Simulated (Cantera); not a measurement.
A perfectly stirred reactor is fed with C₂H₄ : O₂ : N₂ = 1 : 2.73 : 10.3 (molar parts), equivalence ratio 1.1, at 4.93 atm; it is adiabatic with a 673 K inlet, and is followed from long to short residence time, starting on the burning branch (τ in s: 0.024, 0.013, 0.0068, 0.0036, 0.0019, 0.001, 0.00054, 0.00029, 0.00015, 8.1e-05, 4.3e-05, 2.3e-05, 1.2e-05).

Cantera simulation using GRI-Mech 3.0 (53 species, 325 reactions); the numbers are that mechanism's predictions, not measurements. GRI-Mech 3.0 was tuned for natural gas; its chemistry of ethylene as a main component is partial and can be far from experiment.

x: mole fraction; the columns are a selection and need not sum to one.

| τ (s) | T (K) | x C₂H₄ | x O₂ | x NO₂ | x CH₄ | x HCO |
|---|---|---|---|---|---|---|
| 0.024 | 2614 | 5.10e-7 | 0.00446 | 8.91e-7 | 5.77e-8 | ___ |
| 0.013 | 2612 | 9.27e-7 | 0.00464 | 8.55e-7 | 1.02e-7 | ___ |
| 0.0068 | 2607 | 1.72e-6 | 0.00495 | 7.98e-7 | 1.79e-7 | ___ |
| 0.0036 | 2600 | 3.11e-6 | 0.00546 | 7.25e-7 | 2.99e-7 | ___ |
| 0.0019 | 2587 | 5.53e-6 | 0.00623 | 6.42e-7 | 4.74e-7 | ___ |
| 0.0010 | 2567 | 9.61e-6 | 0.00735 | 5.53e-7 | 7.10e-7 | ___ |
| 0.00054 | 2538 | 1.60e-5 | 0.00879 | 4.65e-7 | 1.01e-6 | ___ |
| 0.00029 | 2500 | 2.62e-5 | 0.0106 | 3.74e-7 | 1.41e-6 | ___ |
| 0.00015 | 2450 | 4.42e-5 | 0.0129 | 2.83e-7 | 2.08e-6 | ___ |
| 8.1e-5 | 2395 | 7.26e-5 | 0.0154 | 2.11e-7 | 3.18e-6 | ___ |
| 4.3e-5 | 2333 | 0.000125 | 0.0183 | 1.52e-7 | 5.43e-6 | ___ |
| 2.3e-5 | 2267 | 0.000223 | 0.0219 | 1.09e-7 | 1.03e-5 | ___ |
| 1.2e-5 | 2189 | 0.000446 | 0.0273 | 7.34e-8 | 2.36e-5 | ___ |

Q: Some entries are withheld; supply them.

A: 
- 0.024, x HCO: 6.25e-8
- 0.013, x HCO: 7.69e-8
- 0.0068, x HCO: 1.06e-7
- 0.0036, x HCO: 1.59e-7
- 0.0019, x HCO: 2.59e-7
- 0.0010, x HCO: 4.46e-7
- 0.00054, x HCO: 7.75e-7
- 0.00029, x HCO: 1.38e-6
- 0.00015, x HCO: 2.55e-6
- 8.1e-5, x HCO: 4.56e-6
- 4.3e-5, x HCO: 8.34e-6
- 2.3e-5, x HCO: 1.53e-5
- 1.2e-5, x HCO: 2.94e-5
